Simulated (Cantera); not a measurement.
Standard-state values (1 bar) from the NASA 1993 polynomials, evaluated with Cantera. Values are per mole of reaction as written; species without (g) are pure solids or liquids, kept so even where they would boil at 1 bar.

3 O(g) + C + 2 K(g) ⇌ K2CO3

```json
[
 {"T (K)": "300", "ΔH° (kJ)": "-2075.7", "ΔS° (J/K)": "-654.1", "ΔG° (kJ)": "-1879.5", "log10 K": "327.24", "condensed phases": "C(graphite), K2CO3(s)"},
 {"T (K)": "1273", "ΔH° (kJ)": "___", "ΔS° (J/K)": "___", "ΔG° (kJ)": "___", "log10 K": "___", "condensed phases": "C(graphite), K2CO3(l)"},
 {"T (K)": "1298", "ΔH° (kJ)": "-2002.8", "ΔS° (J/K)": "-579.2", "ΔG° (kJ)": "-1251.0", "log10 K": "50.34", "condensed phases": "C(graphite), K2CO3(l)"},
 {"T (K)": "1323", "ΔH° (kJ)": "___", "ΔS° (J/K)": "___", "ΔG° (kJ)": "___", "log10 K": "___", "condensed phases": "C(graphite), K2CO3(l)"},
 {"T (K)": "1348", "ΔH° (kJ)": "-1998.8", "ΔS° (J/K)": "-576.1", "ΔG° (kJ)": "-1222.1", "log10 K": "47.36", "condensed phases": "C(graphite), K2CO3(l)"},
 {"T (K)": "1373", "ΔH° (kJ)": "-1996.7", "ΔS° (J/K)": "-574.6", "ΔG° (kJ)": "-1207.7", "log10 K": "45.95", "condensed phases": "C(graphite), K2CO3(l)"}
]
```

**Question.** Complete the blanks.

**Answer.** 
- 1273, ΔH° (kJ): -2004.9
- 1273, ΔS° (J/K): -580.8
- 1273, ΔG° (kJ): -1265.5
- 1273, log10 K: 51.93
- 1323, ΔH° (kJ): -2000.8
- 1323, ΔS° (J/K): -577.7
- 1323, ΔG° (kJ): -1236.5
- 1323, log10 K: 48.82
